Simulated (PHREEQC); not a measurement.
Part of a PHREEQC output (ion-association model, wateq4f.dat) (species under 1e-09 mol/kgw left out):

```
Initial solution 1.

-----------------------------Solution composition------------------------------

	Elements           Molality       Moles

	Br                5.400e-02   5.400e-02
	Ca                2.700e-02   2.700e-02
	F                 1.220e-01   1.220e-01
	K                 6.100e-02   6.100e-02
	Na                1.800e-01   1.800e-01
	S(6)              1.800e-01   1.800e-01

----------------------------Description of solution----------------------------

                                       pH  =   1.476      Charge balance
                                       pe  =   4.000
                        Activity of water  =   0.990
                 Ionic strength (mol/kgw)  =   3.775e-01
                       Mass of water (kg)  =   1.000e+00
                 Total alkalinity (eq/kg)  =  -2.410e-01
                       Temperature (°C)  =  25.00
                  Electrical balance (eq)  =  -1.166e-15
 Percent error, 100*(Cat-|An|)/(Cat+|An|)  =  -0.00
                               Iterations  =  10
                                  Total H  = 1.112534e+02
                                  Total O  = 5.622622e+01

----------------------------Distribution of species----------------------------

                                               Log       Log       Log    mole V
   Species          Molality    Activity  Molality  Activity     Gamma  cm³/mol

   H+              4.316e-02   3.340e-02    -1.365    -1.476    -0.111      0.00
   H2O             5.551e+01   9.896e-01     1.744    -0.005     0.000     18.07
Br            5.400e-02
   Br-             5.400e-02   3.945e-02    -1.268    -1.404    -0.136     (0)
Ca            2.700e-02
   Ca+2            1.315e-02   3.610e-03    -1.881    -2.443    -0.562     (0)
   CaSO4           1.065e-02   1.162e-02    -1.972    -1.935     0.038     (0)
   CaHSO4+         3.113e-03   2.274e-03    -2.507    -2.643    -0.136     (0)
   CaF+            7.757e-05   5.510e-05    -4.110    -4.259    -0.149     (0)
F             1.220e-01
   HF              8.050e-02   8.781e-02    -1.094    -1.056     0.038     (0)
   H2F2            1.842e-02   2.009e-02    -1.735    -1.697     0.038     (0)
   F-              2.675e-03   1.753e-03    -2.573    -2.756    -0.184     (0)
   HF2-            9.013e-04   5.905e-04    -3.045    -3.229    -0.184     (0)
   NaF             1.101e-04   1.201e-04    -3.958    -3.920     0.038     (0)
   CaF+            7.757e-05   5.510e-05    -4.110    -4.259    -0.149     (0)
K             6.100e-02
   K+              5.514e-02   3.660e-02    -1.259    -1.437    -0.178     (0)
   KSO4-           5.861e-03   4.150e-03    -2.232    -2.382    -0.150     (0)
Na            1.800e-01
   Na+             1.663e-01   1.191e-01    -0.779    -0.924    -0.145     (0)
   NaSO4-          1.360e-02   9.630e-03    -1.866    -2.016    -0.150     (0)
   NaF             1.101e-04   1.201e-04    -3.958    -3.920     0.038     (0)
S(6)          1.800e-01
   HSO4-           7.649e-02   5.241e-02    -1.116    -1.281    -0.164     (0)
   SO4-2           7.028e-02   1.614e-02    -1.153    -1.792    -0.639     (0)
   NaSO4-          1.360e-02   9.630e-03    -1.866    -2.016    -0.150     (0)
   CaSO4           1.065e-02   1.162e-02    -1.972    -1.935     0.038     (0)
   KSO4-           5.861e-03   4.150e-03    -2.232    -2.382    -0.150     (0)
   CaHSO4+         3.113e-03   2.274e-03    -2.507    -2.643    -0.136     (0)

------------------------------Saturation indices-------------------------------

  Phase               SI** log IAP   log K(298 K,   1 atm)

  Fluorite          2.64     -7.96  -10.60  CaF2
  Gypsum            0.34     -4.24   -4.58  CaSO4:2H2O
  H2(g)           -10.95    -14.10   -3.15  H2
  H2O(g)           -1.51     -0.00    1.51  H2O
  Mirabilite       -2.57     -3.69   -1.11  Na2SO4:10H2O
  O2(g)           -61.29    -64.18   -2.89  O2
  Portlandite     -22.30      0.50   22.80  Ca(OH)2
  Thenardite       -3.46     -3.64   -0.18  Na2SO4

**For a gas, SI = log10(fugacity). Fugacity = pressure * phi / 1 atm.
  For ideal gases, phi = 1.
```

Q: What share of the S does its main species hold, and what mean charge does dissolved S carry?

A: HSO4- holds 42 % of the S; over all its species the charge per S is -1.30.

This is a speciation only: nothing precipitates in the calculation. Examples of supersaturated solids here: Fluorite, Gypsum. Others may be too. Species that the database lacks are ignored. wateq4f.dat counts part of the HF as a dimer, H2F2, which phreeqc.dat doesn't know; its constant is uncertain. Rows of some solids may be left out of the saturation table. The pe isn't typed and stays at its default of 4, so the indices of metals, sulfur and redox gases mean little.
